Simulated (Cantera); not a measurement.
A Cantera script and what it prints.

```python
import numpy as np
import cantera as ct

gas_names = """
    C CF CF2 CF3 CF4 CH CHF3 CH2 CH2F2 CH3 CH3F CH4 C2 C2F2 C2F4 C2H C2HF C2H2,acetylene C2H2,vinylidene
    C2H3,vinyl C2H4 C2H5 C2H6 C3 C3H3,propargyl C3H4,allene C3H4,propyne C3H4,cyclo- C3H5,allyl
    C3H6,propylene C3H6,cyclo- C3H7,n-propyl C3H7,i-propyl C3H8 C4 C4H2 C4H4,1,3-cyclo- C4H6,butadiene
    C4H6,2-butyne C4H6,cyclo- C4H8,1-butene C4H8,cis2-buten C4H8,tr2-butene C4H8,isobutene C4H8,cyclo-
    C4H9,n-butyl C4H9,i-butyl C4H9,s-butyl C4H9,t-butyl C4H10,isobutane C4H10,n-butane C5 C5H6,1,3cyclo-
    C5H8,cyclo- C5H10,1-pentene C5H10,cyclo- C5H11,pentyl C5H11,t-pentyl C5H12,n-pentane C5H12,i-pentane
    CH3C(CH3)2CH3 C6H2 C6H5,phenyl C6H6 C6H10,cyclo- C6H12,1-hexene C6H12,cyclo- C6H13,n-hexyl
    C7H7,benzyl C7H8 C7H14,1-heptene C7H15,n-heptyl C7H16,n-heptane C8H8,styrene C8H10,ethylbenz
    C8H16,1-octene C8H17,n-octyl C8H18,isooctane C8H18,n-octane C9H19,n-nonyl C10H8,naphthale
    C10H21,n-decyl C12H9,o-bipheny C12H10,bipheny F F2 H HF H2 H2F2 H3F3 H4F4 H5F5 H6F6 H7F7
""".split()
cond_names = """
    C(gr) C6H6(L) C7H8(L) C8H18(L),n-octa
""".split()


def load(file, names, dense=False):
    # The tables refer to 1 bar. Condensed volumes are neglected.
    table = {s.name: s for s in ct.Species.list_from_file(file)}
    out = []
    for n in names:
        d = dict(table[n].input_data)
        d["thermo"] = dict(d["thermo"], **{"reference-pressure": 1e5})
        if dense:
            d["equation-of-state"] = {"model": "constant-volume", "density": "1e6 g/cm^3"}
        out.append(ct.Species.from_dict(d))
    return out


gas = ct.Solution(thermo="ideal-gas", species=load("nasa_gas.yaml", gas_names))
cond = {s.name: ct.Solution(thermo="fixed-stoichiometry", species=[s], name=s.name)
        for s in load("nasa_condensed.yaml", cond_names, dense=True)}
atoms = {
    'CF4': {'C': 1, 'F': 4},
    'H2': {'H': 2},
}
top_T = {'C(gr)': 4500}  # K; cautious upper limits of use, not melting points


def equilibrate(T, P, feed):
    n = {}
    for name, mol in feed.items():
        for a, k in atoms[name].items():
            n[a] = n.get(a, 0.0) + k * mol
    gas.TPX = T, P, n
    mass = sum(n.values()) * gas.mean_molecular_weight
    gas.equilibrate("TP")
    valid = [c for c in cond.values() if c.min_temp <= T <= top_T.get(c.name, c.max_temp)]
    mix = ct.Mixture([(gas, mass / gas.mean_molecular_weight)] + [(c, 0.0) for c in valid])
    mix.T, mix.P = T, P
    mix.equilibrate("TP", solver="vcs", rtol=1e-11, max_steps=5000)
    return mix


results = []
P = 100000  # Pa
for T in [623, 723, 823, 923, 1023, 1123, 1223, 1323, 1423, 1523, 1623, 1723]:
    for m in [0.61, 1.9, 3.2, 4.5, 5.8, 7.1, 8.4]:
        feed = {'CF4': 1, 'H2': m}  # mol
        mix = equilibrate(T, P, feed)
        results.append((T, P, feed, dict(zip(mix.species_names, mix.species_moles))))

for T, P, feed, n in results:
    print(f"{T:7g} {feed['H2']:10.4g}  " + (" + ".join(c for c in cond_names if n.get(c, 0) > 1e-12) or "gas only"))
```

Result:

```
    623       0.61  C(gr)
    623        1.9  C(gr)
    623        3.2  C(gr)
    623        4.5  gas only
    623        5.8  gas only
    623        7.1  gas only
    623        8.4  gas only
    723       0.61  C(gr)
    723        1.9  C(gr)
    723        3.2  C(gr)
    723        4.5  C(gr)
    723        5.8  gas only
    723        7.1  gas only
    723        8.4  gas only
    823       0.61  C(gr)
    823        1.9  C(gr)
    823        3.2  C(gr)
    823        4.5  C(gr)
    823        5.8  C(gr)
    823        7.1  gas only
    823        8.4  gas only
    923       0.61  C(gr)
    923        1.9  C(gr)
    923        3.2  C(gr)
    923        4.5  C(gr)
    923        5.8  C(gr)
    923        7.1  C(gr)
    923        8.4  C(gr)
   1023       0.61  C(gr)
   1023        1.9  C(gr)
   1023        3.2  C(gr)
   1023        4.5  C(gr)
   1023        5.8  C(gr)
   1023        7.1  C(gr)
   1023        8.4  C(gr)
   1123       0.61  C(gr)
   1123        1.9  C(gr)
   1123        3.2  C(gr)
   1123        4.5  C(gr)
   1123        5.8  C(gr)
   1123        7.1  C(gr)
   1123        8.4  C(gr)
   1223       0.61  C(gr)
   1223        1.9  C(gr)
   1223        3.2  C(gr)
   1223        4.5  C(gr)
   1223        5.8  C(gr)
   1223        7.1  C(gr)
   1223        8.4  C(gr)
   1323       0.61  C(gr)
   1323        1.9  C(gr)
   1323        3.2  C(gr)
   1323        4.5  C(gr)
   1323        5.8  C(gr)
   1323        7.1  C(gr)
   1323        8.4  C(gr)
   1423       0.61  C(gr)
   1423        1.9  C(gr)
   1423        3.2  C(gr)
   1423        4.5  C(gr)
   1423        5.8  C(gr)
   1423        7.1  C(gr)
   1423        8.4  C(gr)
   1523       0.61  C(gr)
   1523        1.9  C(gr)
   1523        3.2  C(gr)
   1523        4.5  C(gr)
   1523        5.8  C(gr)
   1523        7.1  C(gr)
   1523        8.4  C(gr)
   1623       0.61  C(gr)
   1623        1.9  C(gr)
   1623        3.2  C(gr)
   1623        4.5  C(gr)
   1623        5.8  C(gr)
   1623        7.1  C(gr)
   1623        8.4  C(gr)
   1723       0.61  C(gr)
   1723        1.9  C(gr)
   1723        3.2  C(gr)
   1723        4.5  C(gr)
   1723        5.8  C(gr)
   1723        7.1  C(gr)
   1723        8.4  C(gr)
```

Method: chemical equilibrium by Gibbs-energy minimisation in Cantera with the NASA 1993 tables (ideal gas, pure condensed phases).
